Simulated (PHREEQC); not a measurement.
A solution holds 0.5 mol/kgw H2SO4 and 0.026 mol/kgw H3BO3, at 25 °C. Closed to the air; pH follows from the charge balance.

All values are PHREEQC results (Pitzer model, pitzer.dat), not measurements.

| quantity | before | after |
|---|---|---|
| pH | 0.30 | 1.28 |
| ionic strength (mol/kgw) | 0.722 | 0.0835 |
| HSO4- (mol/kgw) | 0.389 | 0.0333 |
| SO4-2 (mol/kgw) | 0.111 | 0.0168 |
| B(OH)4- (mol/kgw) | 6.68e-11 | 3.82e-11 |
| SI of Boric_acid,s (B(OH)3) | -1.55 | -2.55 |

**Question.** Name the change that produced these shifts.
(A) H2SO4 from 0.5 to 0.75 mol/kgw
(B) diluted 10-fold with water
(C) H2SO4 replaced by MgSO4 at the same molality

**Answer.** B, diluted 10-fold with water

Precipitation was switched off in this run.
